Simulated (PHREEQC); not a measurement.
Part of a PHREEQC output (ion-association model, wateq4f.dat) (species under 1e-09 mol/kgw left out):

```
Initial solution 1.

-----------------------------Solution composition------------------------------

	Elements           Molality       Moles

	Ag                3.200e-04   3.200e-04
	Ca                7.200e-04   7.200e-04
	Cl                9.944e-02   9.944e-02
	S(6)              1.600e-04   1.600e-04

----------------------------Description of solution----------------------------

                                       pH  =   1.099      Charge balance
                                       pe  =   4.000
                        Activity of water  =   0.997
                 Ionic strength (mol/kgw)  =   1.002e-01
                       Mass of water (kg)  =   1.000e+00
                 Total alkalinity (eq/kg)  =  -9.800e-02
                       Temperature (°C)  =  65.00
                  Electrical balance (eq)  =  -5.237e-15
 Percent error, 100*(Cat-|An|)/(Cat+|An|)  =  -0.00
                               Iterations  =  13
                                  Total H  = 1.111104e+02
                                  Total O  = 5.550686e+01

----------------------------Distribution of species----------------------------

                                               Log       Log       Log    mole V
   Species          Molality    Activity  Molality  Activity     Gamma  cm³/mol

   H+              9.786e-02   7.966e-02    -1.009    -1.099    -0.089      0.00
   H2O             5.551e+01   9.966e-01     1.744    -0.001     0.000     18.37
Ag            3.200e-04
   AgCl2-          1.897e-04   1.452e-04    -3.722    -3.838    -0.116     (0)
   AgCl3-2         7.172e-05   2.462e-05    -4.144    -4.609    -0.464     (0)
   AgCl4-3         3.346e-05   3.017e-06    -4.475    -5.520    -1.045     (0)
   AgCl            2.466e-05   2.524e-05    -4.608    -4.598     0.010     (0)
   Ag+             4.094e-07   3.134e-07    -6.388    -6.504    -0.116     (0)
Ca            7.200e-04
   Ca+2            7.192e-04   2.611e-04    -3.143    -3.583    -0.440     (0)
   CaHSO4+         4.499e-07   3.444e-07    -6.347    -6.463    -0.116     (0)
   CaSO4           3.720e-07   3.807e-07    -6.429    -6.419     0.010     (0)
Cl            9.944e-02
   Cl-             9.869e-02   7.386e-02    -1.006    -1.132    -0.126     (0)
   AgCl2-          1.897e-04   1.452e-04    -3.722    -3.838    -0.116     (0)
   AgCl3-2         7.172e-05   2.462e-05    -4.144    -4.609    -0.464     (0)
   AgCl4-3         3.346e-05   3.017e-06    -4.475    -5.520    -1.045     (0)
   AgCl            2.466e-05   2.524e-05    -4.608    -4.598     0.010     (0)
S(6)          1.600e-04
   HSO4-           1.440e-04   1.097e-04    -3.842    -3.960    -0.118     (0)
   SO4-2           1.517e-05   5.256e-06    -4.819    -5.279    -0.460     (0)
   CaHSO4+         4.499e-07   3.444e-07    -6.347    -6.463    -0.116     (0)
   CaSO4           3.720e-07   3.807e-07    -6.429    -6.419     0.010     (0)

------------------------------Saturation indices-------------------------------

  Phase               SI** log IAP   log K(338 K,   1 atm)

  Ag2O            -22.49    -10.81   11.68  Ag2O
  AgMetal           0.82    -10.50  -11.32  Ag
  Cerargyrite       0.76     -7.64   -8.39  AgCl
  Gypsum           -4.19     -8.87   -4.67  CaSO4:2H2O
  H2(g)           -10.20    -13.50   -3.30  H2
  H2O(g)           -0.60     -0.00    0.60  H2O
  O2(g)           -50.92    -54.00   -3.08  O2
  Portlandite     -21.50     -1.39   20.11  Ca(OH)2

**For a gas, SI = log10(fugacity). Fugacity = pressure * phi / 1 atm.
  For ideal gases, phi = 1.
```

Q: What share of the Ag does its main species hold, and what mean charge does dissolved Ag carry?

A: AgCl2- holds 59 % of the Ag; over all its species the charge per Ag is -1.35.

No solid was allowed to form. Examples of supersaturated solids here: Cerargyrite. Others may be too. Away from 25 °C the constants follow the database's enthalpies or fits; those with neither stay at their 25 °C values. Rows of some solids may be left out of the saturation table. The pe isn't typed and stays at its default of 4, so the indices of metals, sulfur and redox gases mean little. Solids whose constants lack an enthalpy keep their 25 °C log K in the table.
